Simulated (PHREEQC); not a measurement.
Part of a PHREEQC output (ion-association model, phreeqc.dat) (species under 1e-09 mol/kgw left out):

```
Initial solution 1.

-----------------------------Solution composition------------------------------

	Elements           Molality       Moles

	B                 4.800e-04   4.800e-04
	C(4)              9.500e-02   9.500e-02
	K                 1.900e-01   1.900e-01
	N(-3)             7.700e-03   7.700e-03

----------------------------Description of solution----------------------------

                                       pH  =  10.953      Charge balance
                                       pe  =   4.000
    Specific Conductance (µS/cm,  45°C)  = 28217
                        Density (g/cm³)  =   1.00153
                               Volume (L)  =   1.01184
                        Activity of water  =   0.995
                 Ionic strength (mol/kgw)  =   2.793e-01
                       Mass of water (kg)  =   1.000e+00
                 Total alkalinity (eq/kg)  =   1.977e-01
                       Total CO2 (mol/kg)  =   9.500e-02
                       Temperature (°C)  =  45.00
                  Electrical balance (eq)  =   5.516e-16
 Percent error, 100*(Cat-|An|)/(Cat+|An|)  =   0.00
                               Iterations  =   9
                                  Total H  = 1.110477e+02
                                  Total O  = 5.579803e+01

----------------------------Distribution of species----------------------------

                                               Log       Log       Log    mole V
   Species          Molality    Activity  Molality  Activity     Gamma  cm³/mol

   OH-             5.372e-03   3.604e-03    -2.270    -2.443    -0.173     -2.90
   H2O             5.551e+01   9.949e-01     1.744    -0.002     0.000     18.19
B             4.800e-04
   H2BO3-          4.755e-04   3.456e-04    -3.323    -3.461    -0.139     (0)
   H3BO3           4.454e-06   4.750e-06    -5.351    -5.323     0.028     40.43
C(4)          9.500e-02
   CO3-2           8.922e-02   2.376e-02    -1.050    -1.624    -0.575     -2.92
   HCO3-           5.781e-03   4.153e-03    -2.238    -2.382    -0.144     26.70
   CO2             8.487e-08   9.051e-08    -7.071    -7.043     0.028     35.41
K             1.900e-01
   K+              1.900e-01   1.287e-01    -0.721    -0.890    -0.169      9.92
N(-3)         7.700e-03
   NH3             7.634e-03   8.141e-03    -2.117    -2.089     0.028     24.85
   NH4+            6.647e-05   4.248e-05    -4.177    -4.372    -0.194     18.64

------------------------------Saturation indices-------------------------------

  Phase               SI** log IAP   log K(318 K,   1 atm)

  CO2(g)           -5.37     -7.04   -1.67  CO2
  H2(g)           -30.00    -33.14   -3.13  H2
  H2O(g)           -1.03     -0.00    1.03  H2O
  NH3(g)           -3.50     -2.09    1.41  NH3
  O2(g)           -17.05    -20.06   -3.01  O2

**For a gas, SI = log10(fugacity). Fugacity = pressure * phi / 1 atm.
  For ideal gases, phi = 1.
```

Q: What share of the C does its main species hold, and what mean charge does dissolved C carry?

A: CO3-2 holds 94 % of the C; over all its species the charge per C is -1.94.

Precipitation was switched off in this run. Species that the database lacks are ignored. At this temperature some constants are extrapolated from 25 °C, and those without enthalpy data are left unchanged. Rows of some solids may be left out of the saturation table. The pe isn't typed and stays at its default of 4, so the indices of metals, sulfur and redox gases mean little. Solids whose constants lack an enthalpy keep their 25 °C log K in the table.
